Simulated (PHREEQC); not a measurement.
0.034 g of hydrous ferric oxide (600 m²/g; 0.2 weak and 0.005 strong sites per Fe, Dzombak-Morel constants, diffuse double layer) in 1 kg of water with 0.005 mol/kgw of an inert sodium salt and 0.072 mmol/kgw H3BO3, at 25 °C; the pH is set by adding NaOH or the inert anion's acid. O2 is buffered at 0.21 atm. CO2 from the air is kept out. Nothing may precipitate in this run.

Base run: PHREEQC, ion-association model, wateq4f.dat. Each further column changes one thing. The table gives surface charge σ (C/m²).

| pH | base | background salt from 0.005 to 0.0005 mol/kgw | oxide from 0.034 to 0.17 g/kgw | 3e-05 mol/kgw CdCl2 added |
|---|---|---|---|---|
| 4 | 0.182 | 0.097 | 0.183 | 0.183 |
| 4.5 | 0.131 | 0.061 | 0.131 | 0.132 |
| 5 | 0.090 | 0.038 | 0.090 | 0.091 |
| 5.5 | 0.059 | 0.023 | 0.060 | 0.060 |
| 6 | 0.038 | 0.014 | 0.038 | 0.038 |
| 6.5 | 0.023 | 0.008 | 0.023 | 0.024 |
| 7 | 0.013 | 0.004 | 0.013 | 0.014 |
| 7.5 | 0.006 | 0.002 | 0.006 | 0.008 |
| 8 | 0.001 | 0.000 | 0.001 | 0.006 |
| 8.5 | -0.004 | -0.001 | -0.004 | 0.003 |
| 9 | -0.009 | -0.003 | -0.009 | 0.001 |
| 9.5 | -0.018 | -0.006 | -0.018 | -0.003 |
| 10 | -0.031 | -0.012 | -0.031 | -0.009 |
